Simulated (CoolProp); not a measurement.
The fluid at 418.87 K and 3.09 MPa is throttled through a valve to 1 MPa with no heat exchange. The same conditions are run with several fluids, on thermodynamics alone (safety and materials aside).

Values from CoolProp's reference Helmholtz-energy equation of state of each fluid (R404A: Lemmon 2003; methane: Setzmann 1991; CF3OCH3 (HFE-143m): Akasaka 2012; ethylene: Smukala 2000; hydrogen sulfide: Lemmon 2006). Blends and air are pseudo-pure fits.

```csv
fluid,temperature change (K),final density (kg/m³)
R404A,-14.0,30.7
methane,-4.0,4.67
CF3OCH3 (HFE-143m),-20.0,33.1
ethylene,-9.1,8.40
hydrogen sulfide,-17.9,10.5
```
